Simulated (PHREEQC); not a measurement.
## Brine with mixed reagents: speciation

Solution A (1.1 mol/kgw MgCl2, 0.15 mol/kgw BaCl2 and 1.5 mol/kgw KBr) is mixed with solution B (0.0042 mol/kgw Sr(OH)2 and 0.00014 mol/kgw BaBr2) at 25 °C; shares are by mass of water, 1 kg in all. No CO2 enters from the air. Solids allowed: Bischofite, Brucite, Carnallite, Sylvite, MgCl2_4H2O. Others were left out.

The numbers come from PHREEQC with the Pitzer model, pitzer.dat.

| share of solution B | pH | Brucite (mol) |
|---|---|---|
| 0 | 5.48 | 0 |
| 0.05 | 8.16 | 0 |
| 0.1 | 8.54 | 0 |
| 0.15 | 8.62 | 0.000218 |
| 0.2 | 8.65 | 0.000468 |
| 0.3 | 8.73 | 0.000957 |
| 0.35 | 8.77 | 0.00120 |
| 0.4 | 8.81 | 0.00143 |
| 0.45 | 8.85 | 0.00167 |
| 0.5 | 8.89 | 0.00190 |
| 0.55 | 8.93 | 0.00213 |
| 0.6 | 8.97 | 0.00236 |
| 0.65 | 9.02 | 0.00258 |
| 0.7 | 9.06 | 0.00281 |
| 0.8 | 9.17 | 0.00326 |
| 0.85 | 9.24 | 0.00348 |
| 0.9 | 9.32 | 0.00370 |
| 0.95 | 9.46 | 0.00392 |
| 1 | 11.86 | 0 |

Brucite from share of solution B = 0.15 (pH 8.62), last present at share of solution B = 0.95.

In brines, pH and single-ion activities rest on the MacInnes convention.
